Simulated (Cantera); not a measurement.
Cantera with NASA thermochemical tables; ideal gases at 1 bar, condensed phases pure. Values are per mole of reaction as written; species without (g) are pure solids or liquids, kept so even where they would boil at 1 bar.

Q: Between 448 and 948 K, where is each reaction favourable under standard conditions?
- 2 TiCl₂ + O₂(g) → 2 TiOCl₂(g)

A: 
- 2 TiCl₂ + O₂(g) → 2 TiOCl₂(g): ΔG° is -177 kJ at 448 K and -296 kJ at 948 K; it stays negative (K > 1). ΔH° is -81 kJ and ΔS° 228 J/K at 948 K.
